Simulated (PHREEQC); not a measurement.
Solution A (0.0014 mol/kgw H2SO4, 0.00026 mol/kgw CuSO4 and 0.0003 mol/kgw MnSO4) is mixed with solution B (0.13 mol/kgw Sr(NO3)2) at 20 °C; shares are by mass of water, 1 kg in all. The system is closed to oxygen. CO2 from the air is kept out. Only these solids could form: Celestite, Pyrochroite.

Model: ion-association model, phreeqc.dat, run in PHREEQC.

```csv
share of solution B,pH,Celestite (mol),Sr in solution (mol/kgw),S in solution (mol/kgw)
0,2.63,0,0,0.00196
0.05,2.63,0.00166,0.00484,0.000203
0.1,2.66,0.00163,0.0114,0.000134
0.15,2.70,0.00155,0.0179,0.000113
0.2,2.73,0.00147,0.0245,0.000102
0.25,2.76,0.00137,0.0311,9.57e-5
0.3,2.79,0.00128,0.0377,9.09e-5
0.35,2.83,0.00119,0.0443,8.73e-5
0.4,2.87,0.00109,0.0509,8.44e-5
0.45,2.91,0.000996,0.0575,8.20e-5
0.5,2.95,0.000900,0.0641,7.99e-5
0.55,3.00,0.000804,0.0707,7.81e-5
0.6,3.05,0.000707,0.0773,7.66e-5
0.65,3.11,0.000611,0.0839,7.51e-5
0.7,3.18,0.000514,0.0905,7.38e-5
0.75,3.26,0.000417,0.0971,7.26e-5
0.8,3.36,0.000320,0.104,7.16e-5
0.85,3.48,0.000223,0.110,7.05e-5
0.9,3.66,0.000126,0.117,6.96e-5
0.95,3.96,2.93e-5,0.123,6.87e-5
1,7.00,0,0.130,0
```

Celestite from share of solution B = 0.05 (pH 2.63), last present at share of solution B = 0.95.

Species that the database lacks are ignored.
